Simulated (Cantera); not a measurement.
A Cantera script and its output.

```python
import numpy as np
import cantera as ct

gas = ct.Solution("gri30.yaml")
gas.TPX = 700, 45000, {'CO': 1, 'H2': 0.72, 'CH4': 0.65, 'O2': 1.8, 'N2': 6.77}
flame = ct.FreeFlame(gas, width=0.07)
flame.set_refine_criteria(ratio=3, slope=0.08, curve=0.16)
flame.transport_model = "unity-Lewis-number"
flame.solve(loglevel=0, auto=True)
z, T = flame.grid, flame.T
thick = (T[-1] - T[0]) / np.gradient(T, z).max()
show = ['CO', 'H2', 'CH4', 'H2O2', 'CH2O', 'O']
print(f"laminar burning velocity  {flame.velocity[0] * 100:.3f} cm/s")
print(f"burnt temperature         {T[-1]:.1f} K")
print(f"thermal thickness         {thick * 1e3:.4f} mm")
print(f"grid points               {len(z)}")
z0 = z[flame.heat_release_rate.argmax()]
print(f"{'z/mm':>9s}{'T/K':>9s}{'u/(m/s)':>9s}" + "".join(f"{s:>11s}" for s in show))
rows = []
for k in (-3, -2, -1.5, -1, -0.5, -0.25, 0, 0.25, 0.5, 1, 2, 4, 8):
    zz = z0 + k * thick
    rows.append([k * thick, np.interp(zz, z, T), np.interp(zz, z, flame.velocity),
                 *(np.interp(zz, z, flame.X[gas.species_index(s)]) for s in show)])
    print(f"{rows[-1][0] * 1e3:9.3f}{rows[-1][1]:9.1f}{rows[-1][2]:9.3f}" + "".join(f"{x:11.3e}" for x in rows[-1][3:]))
```

Result:

```
laminar burning velocity  247.512 cm/s
burnt temperature         2448.1 K
thermal thickness         0.5996 mm
grid points               154
     z/mm      T/K  u/(m/s)         CO         H2        CH4       H2O2       CH2O          O
   -1.799    700.1    2.475  9.141e-02  6.581e-02  5.941e-02  1.039e-09  1.086e-07  1.579e-11
   -1.199    700.7    2.478  9.142e-02  6.581e-02  5.938e-02  1.058e-08  1.117e-06  5.809e-10
   -0.899    703.4    2.487  9.147e-02  6.578e-02  5.925e-02  4.747e-08  5.112e-06  8.392e-09
   -0.600    723.0    2.557  9.185e-02  6.557e-02  5.827e-02  2.853e-07  3.368e-05  2.478e-07
   -0.300    914.0    3.235  9.567e-02  6.351e-02  4.836e-02  1.449e-06  2.711e-04  2.280e-05
   -0.150   1248.2    4.436  1.029e-01  5.911e-02  2.913e-02  1.844e-06  5.765e-04  3.329e-04
    0.000   1644.3    5.889  1.091e-01  4.620e-02  6.239e-03  4.983e-07  4.383e-04  2.976e-03
    0.150   1798.2    6.450  1.005e-01  3.042e-02  3.392e-04  3.011e-07  4.836e-05  8.336e-03
    0.300   1843.0    6.598  8.984e-02  2.717e-02  9.946e-06  2.740e-07  1.668e-06  1.046e-02
    0.600   1899.1    6.774  7.951e-02  2.863e-02  1.889e-08  2.210e-07  3.758e-09  1.042e-02
    1.199   1973.5    6.999  7.498e-02  2.904e-02  1.353e-12  1.648e-07  2.391e-10  9.243e-03
    2.399   2067.5    7.277  7.383e-02  2.758e-02  1.182e-15  1.164e-07  2.289e-10  7.441e-03
    4.797   2175.9    7.591  7.200e-02  2.525e-02  7.233e-16  8.114e-08  2.234e-10  5.380e-03
```

Model: GRI-Mech 3.0 (53 species, 325 reactions), integrated in Cantera. Unity Lewis numbers drop preferential diffusion, which matters most where H2 and H carry the flame. Burning velocities carry a grid error of a few per cent, more on coarse grids.
